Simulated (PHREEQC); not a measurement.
Synthetic water in mg/L, 25 °C, pH 6.88, pe -1.2: Na 33; K 15.7; Ca 31.2; Mg 11.6; Cl 110; S(6) as SO4 18.2; Alkalinity as HCO3 67.1; Ba 0.6; Li 0.065; Sr 0.143; Zn 1.14.

Valence states are taken as typed.

Computed with PHREEQC (ion-association model, wateq4f.dat).

The ionic strength comes out as 0.00584 mol/kgw. What activity coefficients do SO4-2, Na+, Ba+2, Cl-, Li+ get?

SO4-2 0.73, Na+ 0.92, Ba+2 0.73, Cl- 0.92, Li+ 0.92.

This is a speciation only: nothing precipitates in the calculation. Examples of supersaturated solids here: Barite. Others may be too.
